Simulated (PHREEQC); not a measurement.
Part of a PHREEQC output (ion-association model, wateq4f.dat) (species under 1e-09 mol/kgw left out):

```
Initial solution 1.

-----------------------------Solution composition------------------------------

	Elements           Molality       Moles

	F                 2.270e-02   2.270e-02
	Na                2.100e-04   2.100e-04
	P                 2.100e-04   2.100e-04
	Si                3.400e-03   3.400e-03

----------------------------Description of solution----------------------------

                                       pH  =   2.222      Charge balance
                                       pe  =   4.000
                        Activity of water  =   1.000
                 Ionic strength (mol/kgw)  =   9.890e-03
                       Mass of water (kg)  =   1.000e+00
                 Total alkalinity (eq/kg)  =  -2.270e-02
                       Temperature (°C)  =  25.00
                  Electrical balance (eq)  =  -2.992e-12
 Percent error, 100*(Cat-|An|)/(Cat+|An|)  =  -0.00
                               Iterations  =   9
                                  Total H  = 1.110243e+02
                                  Total O  = 5.550821e+01

----------------------------Distribution of species----------------------------

                                               Log       Log       Log    mole V
   Species          Molality    Activity  Molality  Activity     Gamma  cm³/mol

   H+              6.570e-03   6.003e-03    -2.182    -2.222    -0.039      0.00
   H2O             5.551e+01   9.998e-01     1.744    -0.000     0.000     18.07
F             2.270e-02
   HF              3.524e-03   3.532e-03    -2.453    -2.452     0.001     (0)
   SiF6-2          3.111e-03   2.082e-03    -2.507    -2.682    -0.174     (0)
   F-              4.357e-04   3.924e-04    -3.361    -3.406    -0.046     (0)
   H2F2            3.244e-05   3.251e-05    -4.489    -4.488     0.001     (0)
   HF2-            5.905e-06   5.318e-06    -5.229    -5.274    -0.046     (0)
   NaF             4.273e-08   4.283e-08    -7.369    -7.368     0.001     (0)
Na            2.100e-04
   Na+             2.100e-04   1.897e-04    -3.678    -3.722    -0.044     (0)
   NaF             4.273e-08   4.283e-08    -7.369    -7.368     0.001     (0)
P             2.100e-04
   H2PO4-          1.168e-04   1.057e-04    -3.933    -3.976    -0.043     (0)
   H3PO4           9.323e-05   9.344e-05    -4.030    -4.029     0.001     (0)
   HPO4-2          1.634e-09   1.094e-09    -8.787    -8.961    -0.174     (0)
Si            3.400e-03
   SiF6-2          3.111e-03   2.082e-03    -2.507    -2.682    -0.174     (0)
   H4SiO4          2.894e-04   2.901e-04    -3.538    -3.537     0.001     (0)

------------------------------Saturation indices-------------------------------

  Phase               SI** log IAP   log K(298 K,   1 atm)

  Chalcedony        0.01     -3.54   -3.55  SiO2
  Cristobalite      0.05     -3.54   -3.59  SiO2
  H2(g)           -12.44    -15.59   -3.15  H2
  H2O(g)           -1.51     -0.00    1.51  H2O
  O2(g)           -58.30    -61.19   -2.89  O2
  Quartz            0.44     -3.54   -3.98  SiO2
  Silicagel        -0.52     -3.54   -3.02  SiO2
  SiO2(a)          -0.83     -3.54   -2.71  SiO2

**For a gas, SI = log10(fugacity). Fugacity = pressure * phi / 1 atm.
  For ideal gases, phi = 1.
```

Task: What share of the Si does its main species hold, and what mean charge does dissolved Si carry?

Result: SiF6-2 holds 91 % of the Si; over all its species the charge per Si is -1.83.

This is a speciation only: nothing precipitates in the calculation. Saturation is exceeded, for instance for Quartz (slow to form); the values hold only as long as no solid forms. Complexes and solids missing from the database can't appear. H3PO4, which wateq4f.dat lacks, is added to it with the constant of phreeqc.dat. SiF6-2 is the database's only silicon fluoride. Rows of some solids may be left out of the saturation table. The pe isn't typed and stays at its default of 4, so the indices of metals, sulfur and redox gases mean little.
